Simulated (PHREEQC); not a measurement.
Part of a PHREEQC output (ion-association model, phreeqc.dat) (species under 1e-09 mol/kgw left out):

```
Initial solution 1.

-----------------------------Solution composition------------------------------

	Elements           Molality       Moles

	K                 9.600e-03   9.600e-03
	Na                3.500e-03   3.500e-03
	P                 9.600e-03   9.600e-03

----------------------------Description of solution----------------------------

                                       pH  =   6.770      Charge balance
                                       pe  =   4.000
    Specific Conductance (µS/cm,  35°C)  = 1582
                        Density (g/cm³)  =   0.99509
                               Volume (L)  =   1.00632
                        Activity of water  =   1.000
                 Ionic strength (mol/kgw)  =   1.650e-02
                       Mass of water (kg)  =   1.000e+00
                 Total alkalinity (eq/kg)  =   3.500e-03
                       Temperature (°C)  =  35.00
                  Electrical balance (eq)  =   4.168e-15
 Percent error, 100*(Cat-|An|)/(Cat+|An|)  =   0.00
                               Iterations  =   7
                                  Total H  = 1.110281e+02
                                  Total O  = 5.554462e+01

----------------------------Distribution of species----------------------------

                                               Log       Log       Log    mole V
   Species          Molality    Activity  Molality  Activity     Gamma  cm³/mol

   H+              1.899e-07   1.699e-07    -6.722    -6.770    -0.048      0.00
   OH-             1.406e-07   1.230e-07    -6.852    -6.910    -0.058     -3.73
   H2O             5.551e+01   9.996e-01     1.744    -0.000     0.000     18.12
K             9.600e-03
   K+              9.562e-03   8.370e-03    -2.019    -2.077    -0.058      9.37
   KHPO4-          3.841e-05   3.390e-05    -4.416    -4.470    -0.054     37.58
Na            3.500e-03
   Na+             3.486e-03   3.068e-03    -2.458    -2.513    -0.055     -0.89
   NaHPO4-         1.408e-05   1.242e-05    -4.851    -4.906    -0.054     34.57
P             9.600e-03
   H2PO4-          6.100e-03   5.383e-03    -2.215    -2.269    -0.054     33.08
   HPO4-2          3.448e-03   2.077e-03    -2.462    -2.683    -0.220      6.71
   KHPO4-          3.841e-05   3.390e-05    -4.416    -4.470    -0.054     37.58
   NaHPO4-         1.408e-05   1.242e-05    -4.851    -4.906    -0.054     34.57
   H3PO4           1.505e-07   1.511e-07    -6.822    -6.821     0.002     47.88
   PO4-3           2.180e-08   6.687e-09    -7.662    -8.175    -0.513    -23.34

------------------------------Saturation indices-------------------------------

  Phase               SI** log IAP   log K(308 K,   1 atm)

  H2(g)           -21.61    -24.73   -3.12  H2
  H2O(g)           -1.26     -0.00    1.26  H2O
  O2(g)           -36.84    -39.79   -2.96  O2

**For a gas, SI = log10(fugacity). Fugacity = pressure * phi / 1 atm.
  For ideal gases, phi = 1.
```

What share of the P does its main species hold, and what mean charge does dissolved P carry?

H2PO4- holds 64 % of the P; over all its species the charge per P is -1.36.

Precipitation was switched off in this run. Complexes and solids missing from the database can't appear. Rows of some solids may be left out of the saturation table. The pe isn't typed and stays at its default of 4, so the indices of metals, sulfur and redox gases mean little. Solids whose constants lack an enthalpy keep their 25 °C log K in the table.
